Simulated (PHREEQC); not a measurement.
Part of a PHREEQC output (ion-association model, phreeqc.dat) (species under 1e-09 mol/kgw left out):

```
Initial solution 1.

-----------------------------Solution composition------------------------------

	Elements           Molality       Moles

	B                 1.120e-04   1.120e-04
	C(4)              8.700e-02   8.700e-02
	Cl                1.100e-02   1.100e-02
	K                 9.800e-02   9.800e-02
	Na                5.600e-05   5.600e-05

----------------------------Description of solution----------------------------

                                       pH  =   8.017      Charge balance
                                       pe  =   4.000
    Specific Conductance (µS/cm,  50°C)  = 16101
                        Density (g/cm³)  =   0.99407
                               Volume (L)  =   1.01554
                        Activity of water  =   0.997
                 Ionic strength (mol/kgw)  =   9.929e-02
                       Mass of water (kg)  =   1.000e+00
                 Total alkalinity (eq/kg)  =   8.706e-02
                       Total CO2 (mol/kg)  =   8.700e-02
                       Temperature (°C)  =  50.00
                  Electrical balance (eq)  =   1.898e-13
 Percent error, 100*(Cat-|An|)/(Cat+|An|)  =   0.00
                               Iterations  =   6
                                  Total H  = 1.110973e+02
                                  Total O  = 5.576636e+01

----------------------------Distribution of species----------------------------

                                               Log       Log       Log    mole V
   Species          Molality    Activity  Molality  Activity     Gamma  cm³/mol

   OH-             7.534e-06   5.673e-06    -5.123    -5.246    -0.123     -3.35
   H+              1.174e-08   9.617e-09    -7.930    -8.017    -0.087      0.00
   H2O             5.551e+01   9.967e-01     1.744    -0.001     0.000     18.23
B             1.120e-04
   H3BO3           9.993e-05   1.022e-04    -4.000    -3.990     0.010     40.67
   H2BO3-          1.207e-05   9.321e-06    -4.918    -5.031    -0.112     (0)
C(4)          8.700e-02
   HCO3-           8.456e-02   6.601e-02    -1.073    -1.180    -0.108     26.22
   CO3-2           1.237e-03   4.594e-04    -2.908    -3.338    -0.430     -4.02
   CO2             1.202e-03   1.230e-03    -2.920    -2.910     0.010     35.66
   NaCO3-          1.465e-06   1.131e-06    -5.834    -5.946    -0.112      0.86
   NaHCO3          1.316e-06   1.346e-06    -5.881    -5.871     0.010      1.80
   (CO2)2          5.550e-08   5.679e-08    -7.256    -7.246     0.010     71.32
Cl            1.100e-02
   Cl-             1.100e-02   8.338e-03    -1.959    -2.079    -0.120     18.56
K             9.800e-02
   K+              9.800e-02   7.404e-02    -1.009    -1.131    -0.122      9.85
Na            5.600e-05
   Na+             5.322e-05   4.133e-05    -4.274    -4.384    -0.110     -0.16
   NaCO3-          1.465e-06   1.131e-06    -5.834    -5.946    -0.112      0.86
   NaHCO3          1.316e-06   1.346e-06    -5.881    -5.871     0.010      1.80

------------------------------Saturation indices-------------------------------

  Phase               SI** log IAP   log K(323 K,   1 atm)

  CO2(g)           -1.20     -2.91   -1.71  CO2
  H2(g)           -24.15    -27.28   -3.14  H2
  H2O(g)           -0.92     -0.00    0.92  H2O
  Halite           -8.05     -6.46    1.59  NaCl
  O2(g)           -27.34    -30.37   -3.03  O2
  Sylvite          -4.22     -3.21    1.02  KCl

**For a gas, SI = log10(fugacity). Fugacity = pressure * phi / 1 atm.
  For ideal gases, phi = 1.
```

Task: What share of the Na does its main species hold, and what mean charge does dissolved Na carry?

Result: Na+ holds 95 % of the Na; over all its species the charge per Na is 0.92.

This is a speciation only: nothing precipitates in the calculation. Constants without temperature data keep their 25 °C values here. Rows of some solids may be left out of the saturation table. The pe isn't typed and stays at its default of 4, so the indices of metals, sulfur and redox gases mean little. Solids whose constants lack an enthalpy keep their 25 °C log K in the table.
